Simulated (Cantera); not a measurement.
Feed: 1 mol Si, 4.9 mol HBr, 1.6 mol N2, held at 100 Torr.

Method: chemical equilibrium by Gibbs-energy minimisation in Cantera with the NASA 1993 tables (ideal gas, pure condensed phases). Candidate condensed phases: Br2, Si, Si3N4; 28 gas species. N2 is the only nitrogen source here; it is nearly inert below about 1500 K, so the nitride shown seldom forms there in practice. The tables' values for SiBr3, SiBr are old estimates; treat these amounts as uncertain. Equilibrium is a limit: real reactors are often held back by kinetics, nucleation or transport.

x: gas mole fraction; n: condensed amount in mol.

| T (°C) | x HBr | x N2 | x H2 | x SiBr2 | x SiBr4 | x SiBr3 | x Br | n Si3N4(s) |
|---|---|---|---|---|---|---|---|---|
| 952 | 0.530 | 0.220 | 0.166 | 0.000474 | 0.0817 | 0.000805 | 0.000399 | 0.175 |
| 1002 | 0.531 | 0.220 | 0.165 | 0.00134 | 0.0802 | 0.00151 | 0.000721 | 0.175 |
| 1052 | 0.530 | 0.220 | 0.164 | 0.00345 | 0.0778 | 0.00268 | 0.00124 | 0.172 |
| 1102 | 0.526 | 0.221 | 0.164 | 0.00817 | 0.0737 | 0.00447 | 0.00205 | 0.167 |
| 1152 | 0.517 | 0.223 | 0.164 | 0.0177 | 0.0668 | 0.00692 | 0.00323 | 0.155 |
| 1202 | 0.501 | 0.227 | 0.165 | 0.0349 | 0.0562 | 0.00975 | 0.00484 | ___ |
| 1252 | 0.475 | 0.233 | 0.168 | 0.0613 | 0.0422 | 0.0122 | 0.00687 | ___ |
| 1302 | 0.438 | 0.241 | 0.175 | 0.0951 | 0.0272 | 0.0132 | 0.00915 | ___ |
| 1352 | 0.398 | 0.250 | 0.184 | 0.128 | 0.0152 | 0.0124 | 0.0117 | ___ |

### Question
Fill in the missing entries.

### Answer

- 1202, n Si3N4(s): 0.133
- 1252, n Si3N4(s): 0.0988
- 1302, n Si3N4(s): 0.0509
- 1352, n Si3N4(s): 0
